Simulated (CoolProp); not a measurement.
The fluid at 325.36 K and 0.0136 MPa is throttled through a valve to 0.000885 MPa with no heat exchange. The same conditions are run with several fluids, on thermodynamics alone (safety and materials aside).

Values from CoolProp's reference Helmholtz-energy equation of state of each fluid (diethyl ether: Thol 2014; CH2F2 (R32): Tillner-Roth 1997; C2F6 (R116): Lemmon 2006; R1233zd(E): Akasaka 2022; vinyl chloride: Thol 2022).

```tsv
fluid	temperature change (K)	final density (kg/m³)
diethyl ether	-0.4	0.0243
CH2F2 (R32)	[?]	[?]
C2F6 (R116)	[?]	0.0452
R1233zd(E)	-0.3	0.0427
vinyl chloride	-0.3	[?]
```

### Question
Some entries are withheld; supply them.

### Answer

- CH2F2 (R32), temperature change (K): -0.2
- CH2F2 (R32), final density (kg/m³): 0.0170
- C2F6 (R116), temperature change (K): -0.1
- vinyl chloride, final density (kg/m³): 0.0205
